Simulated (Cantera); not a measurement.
A Cantera script and what it prints.

```python
import numpy as np
import cantera as ct

gas_names = """
    C CCL CCL2 CCL3 CCL4 CH CHCL CHCL3 CH2 CH2CL2 CH3 CH3CL CH4 C2 C2CL2 C2CL4 C2CL6 C2H C2HCL
    C2H2,acetylene C2H2,vinylidene C2H3,vinyl C2H4 C2H5 C2H6 C3 C3H3,propargyl C3H4,allene C3H4,propyne
    C3H4,cyclo- C3H5,allyl C3H6,propylene C3H6,cyclo- C3H7,n-propyl C3H7,i-propyl C3H8 C4 C4H2
    C4H4,1,3-cyclo- C4H6,butadiene C4H6,2-butyne C4H6,cyclo- C4H8,1-butene C4H8,cis2-buten
    C4H8,tr2-butene C4H8,isobutene C4H8,cyclo- C4H9,n-butyl C4H9,i-butyl C4H9,s-butyl C4H9,t-butyl
    C4H10,isobutane C4H10,n-butane C5 C5H6,1,3cyclo- C5H8,cyclo- C5H10,1-pentene C5H10,cyclo-
    C5H11,pentyl C5H11,t-pentyl C5H12,n-pentane C5H12,i-pentane CH3C(CH3)2CH3 C6H2 C6H5,phenyl C6H6
    C6H10,cyclo- C6H12,1-hexene C6H12,cyclo- C6H13,n-hexyl C7H7,benzyl C7H8 C7H14,1-heptene
    C7H15,n-heptyl C7H16,n-heptane C8H8,styrene C8H10,ethylbenz C8H16,1-octene C8H17,n-octyl
    C8H18,isooctane C8H18,n-octane C9H19,n-nonyl C10H8,naphthale C10H21,n-decyl C12H9,o-bipheny
    C12H10,bipheny CL CL2 H HCL H2 Si SiC SiC2 SiC4H12 SiCL SiCL2 SiCL3 SiCL4 SiH SiHCL3 SiH2 SiH2CL2
    SiH3 SiH3CL SiH4 Si2 Si2C Si3
""".split()
cond_names = """
    C(gr) C6H6(L) C7H8(L) C8H18(L),n-octa Si(cr) Si(L) SiC(b)
""".split()


def load(file, names, dense=False):
    # The tables refer to 1 bar. Condensed volumes are neglected.
    table = {s.name: s for s in ct.Species.list_from_file(file)}
    out = []
    for n in names:
        d = dict(table[n].input_data)
        d["thermo"] = dict(d["thermo"], **{"reference-pressure": 1e5})
        if dense:
            d["equation-of-state"] = {"model": "constant-volume", "density": "1e6 g/cm^3"}
        out.append(ct.Species.from_dict(d))
    return out


gas = ct.Solution(thermo="ideal-gas", species=load("nasa_gas.yaml", gas_names))
cond = {s.name: ct.Solution(thermo="fixed-stoichiometry", species=[s], name=s.name)
        for s in load("nasa_condensed.yaml", cond_names, dense=True)}
atoms = {
    '(CH3)2SiCl2': {'C': 2, 'H': 6, 'Si': 1, 'CL': 2},
    'C2H2': {'C': 2, 'H': 2},
    'H2': {'H': 2},
}
top_T = {'C(gr)': 4500, 'SiC(b)': 3050}  # K; cautious upper limits of use, not melting points


def equilibrate(T, P, feed):
    n = {}
    for name, mol in feed.items():
        for a, k in atoms[name].items():
            n[a] = n.get(a, 0.0) + k * mol
    gas.TPX = T, P, n
    mass = sum(n.values()) * gas.mean_molecular_weight
    gas.equilibrate("TP")
    valid = [c for c in cond.values() if c.min_temp <= T <= top_T.get(c.name, c.max_temp)]
    mix = ct.Mixture([(gas, mass / gas.mean_molecular_weight)] + [(c, 0.0) for c in valid])
    mix.T, mix.P = T, P
    mix.equilibrate("TP", solver="vcs", rtol=1e-11, max_steps=5000)
    return mix


results = []
feed = {'(CH3)2SiCl2': 1, 'C2H2': 0.35, 'H2': 200}  # mol
T = 2175  # K
for P in [100, 400, 1600, 6300, 25000, 100000]:
    mix = equilibrate(T, P, feed)
    results.append((T, P, feed, dict(zip(mix.species_names, mix.species_moles))))

top = {s: max(r[3][s] / sum(r[3][g] for g in gas_names) for r in results) for s in gas_names}
cols = sorted((s for s in top if top[s] > 1e-05), key=lambda s: -top[s])[:7]
seen = [c for c in cond_names if any(r[3].get(c, 0) > 1e-12 for r in results)]
print("log10 of partial pressures in bar; condensed amounts in mol")
print(f"{'P/Pa':>10s}" + "".join(f"{s[:9]:>10s}" for s in cols + seen))
for T, P, feed, n in results:
    ng = sum(n[g] for g in gas_names)
    print(f"{P:10.4g}" + "".join(f"{np.log10(max(n[s] / ng * P / 1e5, 1e-99)):10.3f}" for s in cols)
          + "".join(f"{n.get(c, 0):10.4g}" for c in seen))
```

It prints:

```
log10 of partial pressures in bar; condensed amounts in mol
      P/Pa        H2         H       HCL        Si C2H2,acet        CL      SiC2     C(gr)    SiC(b)
       100    -3.074    -3.849    -5.095    -5.394    -5.726    -6.006    -6.453     1.698         0
       400    -2.439    -3.531    -4.453    -4.802    -5.090    -5.682    -5.861     1.657         0
      1600    -1.819    -3.221    -3.830    -4.543    -4.470    -5.369    -5.602     1.211    0.5155
      6300    -1.215    -2.919    -3.223    -4.543    -3.866    -5.064    -5.602    0.9143    0.8645
   2.5e+04    -0.612    -2.617    -2.619    -4.543    -3.263    -4.761    -5.602    0.8232    0.9557
     1e+05    -0.008    -2.315    -2.014    -4.543    -2.659    -4.458    -5.602     0.755    0.9803
```

Equilibrium computed with Cantera from the NASA thermochemical tables; the gas is ideal and each condensed phase is pure. The feed counts by its element totals alone. The tables' values for SiCl are old estimates; treat these amounts as uncertain. Gases not in the tables: Si2H6 and higher silanes.
